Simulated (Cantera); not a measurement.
A closed system holds: 1 mol acetone, 2.8 mol H₂, 0.51 mol N₂, equilibrated at 1075 K and 72000 Torr.

These are equilibrium values from Cantera (NASA tables, ideal gas, pure condensed phases), not measurements of a reactor. Candidate condensed phases: C, C₆H₆, C₇H₈, C₈H₁₈, H₂O; 136 gas species. The feed counts by its element totals alone. The ideal-gas law is rough above about 30 bar. The numbers say what is thermodynamically allowed, not how fast it happens.

Base state: CH₄ 0.395, H₂ 0.302, H₂O 0.138, N₂ 0.107, CO 0.0376, CO₂ 0.0185, NH₃ 0.00191, C₂H₆ 0.000168 (mole fractions); condensed: C(graphite).

**Question.** What changes in the equilibrium state with this change: temperature from 1075 K to 775 K?

**Answer.** 
| species | before | after |
|---|---|---|
| CH₄ | 0.395 | 0.586 |
| H₂O | 0.138 | 0.213 |
| N₂ | 0.107 | 0.126 |
| H₂ | 0.302 | 0.0546 |
| CO | 0.0376 | 0.000898 |
| CO₂ | 0.0185 | 0.0176 |
| C₂H₆ | 0.000168 | 8.90e-5 |
| NH₃ | 0.00191 | 0.00169 |
| C(graphite), mol | 0.877 | 0.568 |
